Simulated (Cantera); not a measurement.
Reactions in the system N-O-Ti

Cantera with NASA thermochemical tables; ideal gases at 1 bar, condensed phases pure. Values are per mole of reaction as written; species without (g) are pure solids or liquids, kept so even where they would boil at 1 bar.

Ti2O3 + 3 NO(g) = 2 Ti + 3 NO2(g)

```json
[
 {"T (K)": "748", "ΔH° (kJ)": "1333.5", "ΔS° (J/K)": "39.6", "ΔG° (kJ)": "1303.9", "log10 K": "-91.05", "condensed phases": "Ti2O3(s), Ti(α)"},
 {"T (K)": "948", "ΔH° (kJ)": "1327.8", "ΔS° (J/K)": "32.8", "ΔG° (kJ)": "1296.7", "log10 K": "-71.45", "condensed phases": "Ti2O3(s), Ti(α)"},
 {"T (K)": "1148", "ΔH° (kJ)": "1324.4", "ΔS° (J/K)": "29.5", "ΔG° (kJ)": "1290.5", "log10 K": "-58.72", "condensed phases": "Ti2O3(s), Ti(α)"},
 {"T (K)": "1348", "ΔH° (kJ)": "1326.0", "ΔS° (J/K)": "31.3", "ΔG° (kJ)": "1283.9", "log10 K": "-49.75", "condensed phases": "Ti2O3(s), Ti(β)"},
 {"T (K)": "1548", "ΔH° (kJ)": "1321.0", "ΔS° (J/K)": "27.8", "ΔG° (kJ)": "1278.0", "log10 K": "-43.12", "condensed phases": "Ti2O3(s), Ti(β)"},
 {"T (K)": "1748", "ΔH° (kJ)": "1317.3", "ΔS° (J/K)": "25.5", "ΔG° (kJ)": "1272.7", "log10 K": "-38.03", "condensed phases": "Ti2O3(s), Ti(β)"},
 {"T (K)": "1948", "ΔH° (kJ)": "1344.2", "ΔS° (J/K)": "39.3", "ΔG° (kJ)": "1267.7", "log10 K": "-33.99", "condensed phases": "Ti2O3(s), Ti(l)"},
 {"T (K)": "2148", "ΔH° (kJ)": "1240.5", "ΔS° (J/K)": "-9.7", "ΔG° (kJ)": "1261.4", "log10 K": "-30.67", "condensed phases": "Ti2O3(l), Ti(l)"},
 {"T (K)": "2348", "ΔH° (kJ)": "1241.1", "ΔS° (J/K)": "-9.5", "ΔG° (kJ)": "1263.3", "log10 K": "-28.10", "condensed phases": "Ti2O3(l), Ti(l)"},
 {"T (K)": "2548", "ΔH° (kJ)": "1241.8", "ΔS° (J/K)": "-9.2", "ΔG° (kJ)": "1265.2", "log10 K": "-25.94", "condensed phases": "Ti2O3(l), Ti(l)"}
]
```
